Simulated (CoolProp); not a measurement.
A single-stage vapour-compression cycle with the fluid: evaporating at 307.15 K (dew point), condensing at 329.15 K (bubble point), superheat 8 K, subcooling 0 K, compressor efficiency 0.9, no pressure losses. The same conditions are run with several fluids, on thermodynamics alone (safety and materials aside).

Values from CoolProp's reference Helmholtz-energy equation of state of each fluid (R1234ze(Z): Akasaka 2019; R227EA: Lemmon 2016; propane: Lemmon 2009; R11: Jacobsen 1992; propyne: Polt 1992; vinyl chloride: Thol 2022). The equations of Platzer and Polt are older, rougher fits.

```tsv
fluid	cooling COP	pressure ratio	discharge temperature (K)	refrigerating effect (kJ/kg)	volumetric capacity (kJ/m³)
R1234ze(Z)	11.4	1.93	338.0	179	2030
R227EA	10.4	1.80	332.3	86.1	3890
propane	10.3	1.64	339.8	271	6670
R11	11.7	1.95	341.1	163	1280
propyne	11.2	1.75	345.0	412	5350
vinyl chloride	11.4	1.77	348.0	287	3820
```
